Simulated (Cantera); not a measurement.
Cantera with NASA thermochemical tables; ideal gases at 1 bar, condensed phases pure. Values are per mole of reaction as written; species without (g) are pure solids or liquids, kept so even where they would boil at 1 bar.

Q: Between 425 and 875 K, where is each reaction favourable under standard conditions?
- 2 Hg(g) + 2 NO(g) → N2(g) + 2 HgO

A: 
- 2 Hg(g) + 2 NO(g) → N2(g) + 2 HgO: ΔG° is -301 kJ at 425 K and -112 kJ at 875 K; it stays negative (K > 1). ΔH° is -468 kJ and ΔS° -407 J/K at 875 K.
